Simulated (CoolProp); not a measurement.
CF3OCH3 (HFE-143m) at 275.54 K and 0.176 MPa is compressed adiabatically to 0.789 MPa with isentropic efficiency 0.6. Each further row changes one setting.

Model: reference Helmholtz-energy equation of state, Akasaka 2012, in CoolProp.

```
case             work (kJ/kg)  final temperature (K)  final density (kg/m³)
---------------  ------------  ---------------------  ---------------------
as stated                55.8                  343.4                   31.5
efficiency 1             33.5                  323.4                   34.8
efficiency 0.65          51.5                  339.5                   32.1
```
